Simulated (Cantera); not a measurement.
Source: NASA polynomial tables (part measured, part estimated), evaluated in Cantera. Values are per mole of reaction as written; species without (g) are pure solids or liquids, kept so even where they would boil at 1 bar. ZrN: taken at fixed stoichiometry.

2 Zr + 2 NO₂(g) → N₂(g) + 2 ZrO₂(g), with ΔH° = -640.8 kJ and ΔS° = 181.0 J/K at 300 K.

### Question
How far is the shortcut ΔG° ≈ ΔH°(300 K) − T·ΔS°(300 K) from the full temperature-dependent value at 848, 873, 898, 923, 948, 973, 998, 1023, 1048, 1073 K?

### Answer
| T (K) | shortcut (kJ) | full (kJ) | difference (kJ) | difference in log10 K |
|---|---|---|---|---|
| 848 | -794.3 | -792.1 | -2.1 | 0.13 |
| 873 | -798.8 | -796.4 | -2.4 | 0.14 |
| 898 | -803.3 | -800.7 | -2.6 | 0.15 |
| 923 | -807.8 | -805.0 | -2.9 | 0.16 |
| 948 | -812.4 | -809.2 | -3.1 | 0.17 |
| 973 | -816.9 | -813.5 | -3.4 | 0.18 |
| 998 | -821.4 | -817.7 | -3.7 | 0.20 |
| 1023 | -825.9 | -821.9 | -4.0 | 0.21 |
| 1048 | -830.5 | -826.1 | -4.4 | 0.22 |
| 1073 | -835.0 | -830.3 | -4.7 | 0.23 |
The shortcut ignores the heat-capacity change of the reaction.
